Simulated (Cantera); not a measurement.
Feed: 1 mol SiC, 0.68 mol CO2, 110 mol N2, equilibrated at 0.140 Pa.

Method: chemical equilibrium by Gibbs-energy minimisation in Cantera with the NASA 1993 tables (ideal gas, pure condensed phases). Candidate condensed phases: C, Si, SiC, SiO2, Si2N2O, Si3N4; 34 gas species. N2 is the only nitrogen source here; it is nearly inert below about 1500 K, so the nitride shown seldom forms there in practice. Mutual solubility and eutectic melting of coexisting phases are not modelled. Rates play no part.

Question: Which condensed phases are stable at each of these points (T (K)): 1175, 1225, 1275, 1325, 1375, 1425, 1475, 1525, 1575, 1625, 1675, 1725?

Answer: 
```csv
T (K),condensed phases,Si condensed (%)
1175,SiC(s) + Si2N2O(s),99.5
1225,SiC(s) + Si2N2O(s),95.5
1275,SiC(s) + Si2N2O(s),66.3
1325,SiC(s),66.0
1375,SiC(s),65.9
1425,SiC(s),65.5
1475,SiC(s),64.0
1525,SiC(s),59.4
1575,SiC(s),49.4
1625,SiC(s),37.6
1675,SiC(s),32.2
1725,C(graphite),0.0
```

From 1175 K to 1275 K the condensed part is SiC(s) + Si2N2O(s). From 1325 K to 1675 K the condensed part is SiC(s). At 1725 K the condensed part is C(graphite).
